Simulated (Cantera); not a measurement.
A Cantera script and its output.

```python
import numpy as np
import cantera as ct

gas = ct.Solution("gri30.yaml")
gas.TP = 300, 101325
flame = ct.CounterflowDiffusionFlame(gas, width=0.02)
flame.fuel_inlet.X, flame.fuel_inlet.T = {'C2H4': 1, 'N2': 1.5}, 325
flame.oxidizer_inlet.X, flame.oxidizer_inlet.T = {'O2': 0.26, 'N2': 0.74}, 425
flame.set_refine_criteria(ratio=3, slope=0.12, curve=0.24, prune=0.03)
show = ['OH', 'H', 'NO', 'CO', 'C2H2']

rows = []
print(f"{'mdot':>8s}{'a_max':>10s}{'a_mean':>10s}{'Tmax/K':>9s}" + "".join(f"{s:>11s}" for s in show) + "   (peak mole fractions)")
for i, mdot in enumerate([0.25, 0.39, 0.6, 0.91, 1.4, 2.1, 3.3, 5.1]):  # kg/m2/s on the oxidiser side
    flame.oxidizer_inlet.mdot, flame.fuel_inlet.mdot = mdot, 1.2 * mdot
    flame.solve(loglevel=0, auto=(i == 0))
    if flame.T.max() < max(325, 425) + 100:
        print(f"{mdot:8.3g}  no burning solution found from the previous one")
        break
    dT = np.abs(np.gradient(flame.T, flame.grid))
    rows.append([flame.strain_rate("max"), flame.strain_rate("mean"), flame.T.max(),
                 *(flame.X[gas.species_index(s)].max() for s in show), max(dT[0], dT[-1]) / dT.max()])
    print(f"{mdot:8.3g}{rows[-1][0]:10.1f}{rows[-1][1]:10.1f}{rows[-1][2]:9.1f}" + "".join(f"{x:11.3e}" for x in rows[-1][3:-1]))
```

It prints:

```
    mdot     a_max    a_mean   Tmax/K         OH          H         NO         CO       C2H2   (peak mole fractions)
    0.25     171.0      29.3   2250.3  9.638e-03  4.787e-03  5.210e-04  9.937e-02  6.220e-02
    0.39     254.9      45.7   2228.1  9.699e-03  5.202e-03  4.848e-04  9.785e-02  6.161e-02
     0.6     377.4      70.3   2204.6  9.664e-03  5.601e-03  4.495e-04  9.625e-02  6.077e-02
    0.91     553.9     106.6   2181.0  9.570e-03  5.987e-03  4.127e-04  9.468e-02  5.974e-02
     1.4     826.2     164.0   2158.2  9.467e-03  6.399e-03  3.727e-04  9.345e-02  5.865e-02
     2.1    1202.9     245.9   2130.5  9.200e-03  6.730e-03  3.256e-04  9.238e-02  5.696e-02
     3.3    1829.4     386.5   2095.6  8.795e-03  7.029e-03  2.669e-04  9.176e-02  5.443e-02
     5.1    2737.9     597.3   2055.9  8.257e-03  7.202e-03  2.057e-04  9.230e-02  5.095e-02
```

Cantera simulation using GRI-Mech 3.0 (53 species, 325 reactions); the numbers are that mechanism's predictions, not measurements. GRI-Mech 3.0 was tuned for natural gas; its chemistry of ethylene as a main component is partial and can be far from experiment. GRI-Mech 3.0 has no aromatics or soot, which form on the fuel side of real flames. The maximum strain rate includes the flame's own expansion and is several times the mean.
